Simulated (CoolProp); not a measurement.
The fluid at 298.15 K and 1.77 MPa is compressed adiabatically to 8.66 MPa with isentropic efficiency 0.9. The same conditions are run with several fluids, on thermodynamics alone (safety and materials aside).

Model: reference Helmholtz-energy equation of state of each fluid (CHF3 (R23): Penoncello 2003; CF4 (R14): Platzer 1990; dry air: Lemmon 2000; oxygen: Schmidt 1985), in CoolProp. The equations of Platzer and Polt are older, rougher fits. Blends and air are pseudo-pure fits.

```tsv
fluid	work (kJ/kg)	final temperature (K)	final density (kg/m³)
CHF3 (R23)	58.7	?	228
CF4 (R14)	51.6	?	?
dry air	?	?	?
oxygen	173	484.1	?
```

Q: Some entries are withheld; supply them.

A: 
- CHF3 (R23), final temperature (K): 403.9
- CF4 (R14), final temperature (K): 384.0
- CF4 (R14), final density (kg/m³): 258
- dry air, work (kJ/kg): 193
- dry air, final temperature (K): 488.9
- dry air, final density (kg/m³): 59.8
- oxygen, final density (kg/m³): 67.7

Above 300 K oxygen's equation is extrapolated.
